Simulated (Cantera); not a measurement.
## Ti(NMe₂)₄ + H₂O + H₂ (titanium nitride, carbide and oxide coatings)

A closed system holds: 1 mol Ti(NMe₂)₄, 4.6 mol H₂O, 2.8 mol H₂, at 1273.15 K.

Equilibrium computed with Cantera from the NASA thermochemical tables; the gas is ideal and each condensed phase is pure. Candidate condensed phases: C, C₆H₆, C₇H₈, C₈H₁₈, H₂O, Ti, TiC, TiN, TiO, TiO₂, Ti₂O₃, Ti₃O₅, Ti₄O₇; 139 gas species. The feed counts by its element totals alone. TiN, TiC: taken at fixed stoichiometry. Condensed phases not in the tables: Magnéli phases beyond Ti₄O₇, solid solutions among these carbides, nitrides and lower oxides. Kinetics and transport are ignored.

| P (Pa) | x H₂ | x CO | x N₂ | x CH₄ | n C(graphite) | n TiC(s) | n TiN(s) | n Ti₃O₅(s) | n Ti₄O₇(s) |
|---|---|---|---|---|---|---|---|---|---|
| 10 | 0.746 | 0.177 | 0.0769 | 5.22e-7 | 2.40 | 1.00 | 0 | 0 | 0 |
| 37 | 0.746 | 0.177 | 0.0769 | 1.93e-6 | 2.40 | 1.00 | 0 | 0 | 0 |
| 140 | 0.746 | 0.177 | 0.0769 | 7.31e-6 | 2.40 | 1.00 | 0 | 0 | 0 |
| 520 | 0.761 | 0.180 | 0.0588 | 2.82e-5 | 3.40 | 0 | 1.00 | 0 | 0 |
| 1900 | 0.761 | 0.180 | 0.0588 | 0.000103 | 3.40 | 0 | 1.00 | 0 | 0 |
| 7200 | 0.760 | 0.180 | 0.0588 | 0.000391 | 3.39 | 0 | 1.00 | 0 | 0 |
| 27000 | 0.795 | 0.120 | 0.0823 | 0.00160 | 5.03 | 0 | 0 | 0.333 | 0 |
| 100000 | 0.793 | 0.117 | 0.0830 | 0.00590 | 5.04 | 0 | 0 | 0 | 0.250 |
x: gas mole fraction; n: condensed amount in mol.

From 0.000100 bar to 0.00140 bar the condensed part is C(graphite) + TiC(s). From 0.00520 bar to 0.0720 bar the condensed part is C(graphite) + TiN(s). At 0.270 bar the condensed part is C(graphite) + Ti₃O₅(s). At 1.00 bar the condensed part is C(graphite) + Ti₄O₇(s).
